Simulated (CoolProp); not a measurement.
A single-stage vapour-compression cycle with CF3OCH3 (HFE-143m): evaporating at 297.15 K (dew point), condensing at 333.15 K (bubble point), superheat 5 K, subcooling 0 K, compressor efficiency 0.65, no pressure losses. Each further row changes one setting.

Computed with CoolProp (reference Helmholtz-energy equation of state, Akasaka 2012).

```
case                              cooling COP  pressure ratio  discharge temperature (K)  refrigerating effect (kJ/kg)  volumetric capacity (kJ/m³)
--------------------------------  -----------  --------------  -------------------------  ----------------------------  ---------------------------
as stated                                4.16            2.56                      346.3                           128                         3320
evaporating temperature 302.15 K         5.05            2.22                      345.0                           131                         3930
condensing temperature 328.15 K          5.05            2.28                      340.5                           137                         3530
subcooling 5 K                           4.43            2.56                      346.3                           137                         3530
superheat 15 K                           4.25            2.56                      356.4                           139                         3410
compressor efficiency 0.55               3.52            2.56                      350.7                           128                         3320
```
